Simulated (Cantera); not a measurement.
Input: 1 mol Si, 1.4 mol CO2, 19 mol N2, 0.0015 mol O2.

Cantera equilibrium calculation (NASA polynomials, part measured and part estimated; ideal gas, pure solids and liquids). Candidate condensed phases: C, Si, SiC, SiO2, Si2N2O, Si3N4; 34 gas species. N2 is the only nitrogen source here; it is nearly inert below about 1500 K, so the nitride shown seldom forms there in practice. Mutual solubility and eutectic melting of coexisting phases are not modelled. The tables hold silica as quartz up to 1696 K and as liquid above; real silica turns to tridymite and cristobalite and melts near 1996 K. Equilibrium is a limit: real reactors are often held back by kinetics, nucleation or transport.

Stable condensed phases, one row left out:

```
T in °C \ P in Pa
            0.10    0.50     2.5      13      63     320    1600    7900   40000  200000 1000000
   1375        A       B       B       B       B       B       C       C       C       C       C
   1325        B       B       B       B       B       B       C       C       C       C       C
   1275        B       B       B       B       B       C       C       C       C       C       C
   1225        B       B       B       B       B       C       C       C       C       C       C
   1175        B       B       B       B       C       C       C       C       C       C       D
   1125        B       B       B       C       C       C       C       C       C       C       E
   1075        B       B       B       C       C       C       C       C       C       D       E
   1025        B       B       C       C       C       C       C       C       C       E       E
    975        B       C       C       C       C       C       C       C       D       E       E
    875        C       C       C       C       C       C       C       E       E       E       E
    825        C       C       C       C       C       C       E       E       E       E       E
    775        C       C       C       C       C       D       E       E       E       E       E
```

A: gas only; B: SiO2; C: SiO2 + Si2N2O; D: C + SiO2 + Si2N2O; E: C + SiO2.

Question: Give the row for 925 °C.

Answer: 0.10: SiO2 + Si2N2O; 0.50: SiO2 + Si2N2O; 2.5: SiO2 + Si2N2O; 13: SiO2 + Si2N2O; 63: SiO2 + Si2N2O; 320: SiO2 + Si2N2O; 1600: SiO2 + Si2N2O; 7900: C + SiO2 + Si2N2O; 40000: C + SiO2; 200000: C + SiO2; 1000000: C + SiO2.
